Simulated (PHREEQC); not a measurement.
Make-up at 25 °C: 0.125 mol/kgw H3BO3 and 0.001 mol/kgw H4SiO4. Closed to the air; pH follows from the charge balance.

Computed with PHREEQC (Pitzer model, pitzer.dat).

Question: Give the saturation index SI = log(IAP/K) of SiO2(a) (SiO2), Boric_acid,s (B(OH)3), before anything precipitates. Which could form?

Answer: SiO2(a) -0.34; Boric_acid,s -0.87. All of them are undersaturated. (pH 4.93.)

A positive SI says that a solid can form, not how fast.
